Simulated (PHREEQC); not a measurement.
Part of a PHREEQC output (ion-association model, phreeqc.dat) (species under 1e-09 mol/kgw left out):

```
Initial solution 1.

-----------------------------Solution composition------------------------------

	Elements           Molality       Moles

	Cl                7.000e-05   7.000e-05
	Cu(2)             2.700e-03   2.700e-03
	K                 7.000e-05   7.000e-05
	N(5)              4.400e-05   4.400e-05
	S(6)              2.700e-03   2.700e-03

----------------------------Description of solution----------------------------

                                       pH  =   4.447      Charge balance
                                       pe  =   4.000
    Specific Conductance (µS/cm,  25°C)  = 551
                        Density (g/cm³)  =   0.99750
                               Volume (L)  =   1.00295
                        Activity of water  =   1.000
                 Ionic strength (mol/kgw)  =   9.017e-03
                       Mass of water (kg)  =   1.000e+00
                 Total alkalinity (eq/kg)  =  -4.400e-05
                       Temperature (°C)  =  25.00
                  Electrical balance (eq)  =   1.298e-14
 Percent error, 100*(Cat-|An|)/(Cat+|An|)  =   0.00
                               Iterations  =  10
                                  Total H  = 1.110125e+02
                                  Total O  = 5.551715e+01

----------------------------Distribution of species----------------------------

                                               Log       Log       Log    mole V
   Species          Molality    Activity  Molality  Activity     Gamma  cm³/mol

   H+              3.897e-05   3.572e-05    -4.409    -4.447    -0.038      0.00
   H2O             5.551e+01   9.999e-01     1.744    -0.000     0.000     18.07
Cl            7.000e-05
   Cl-             6.971e-05   6.309e-05    -4.157    -4.200    -0.043     18.13
   CuCl+           2.869e-07   2.599e-07    -6.542    -6.585    -0.043      0.69
Cu(2)         2.700e-03
   Cu+2            2.228e-03   1.530e-03    -2.652    -2.815    -0.163    -26.42
   CuSO4           4.708e-04   4.718e-04    -3.327    -3.326     0.001     13.09
   CuOH+           4.730e-07   4.283e-07    -6.325    -6.368    -0.043     (0)
   CuCl+           2.869e-07   2.599e-07    -6.542    -6.585    -0.043      0.69
   Cu2(OH)2+2      1.191e-07   8.028e-08    -6.924    -7.095    -0.171     (0)
   Cu(OH)2         2.500e-08   2.505e-08    -7.602    -7.601     0.001     (0)
K             7.000e-05
   K+              6.927e-05   6.266e-05    -4.159    -4.203    -0.044      9.06
   KSO4-           7.314e-07   6.648e-07    -6.136    -6.177    -0.041     34.16
N(5)          4.400e-05
   NO3-            4.400e-05   3.973e-05    -4.357    -4.401    -0.044     29.55
S(6)          2.700e-03
   SO4-2           2.223e-03   1.510e-03    -2.653    -2.821    -0.168     14.75
   CuSO4           4.708e-04   4.718e-04    -3.327    -3.326     0.001     13.09
   HSO4-           5.788e-06   5.244e-06    -5.237    -5.280    -0.043     40.34
   KSO4-           7.314e-07   6.648e-07    -6.136    -6.177    -0.041     34.16

------------------------------Saturation indices-------------------------------

  Phase               SI** log IAP   log K(298 K,   1 atm)

  H2(g)           -16.94    -20.04   -3.10  H2
  H2O(g)           -1.50     -0.00    1.50  H2O
  O2(g)           -49.40    -52.29   -2.89  O2
  Sylvite          -9.30     -8.40    0.90  KCl

**For a gas, SI = log10(fugacity). Fugacity = pressure * phi / 1 atm.
  For ideal gases, phi = 1.
```

Problem. What share of the K does its main species hold, and what mean charge does dissolved K carry?

Solution. K+ holds 99 % of the K; over all its species the charge per K is 0.98.

This is a speciation only: nothing precipitates in the calculation. Rows of some solids may be left out of the saturation table. The pe isn't typed and stays at its default of 4, so the indices of metals, sulfur and redox gases mean little.
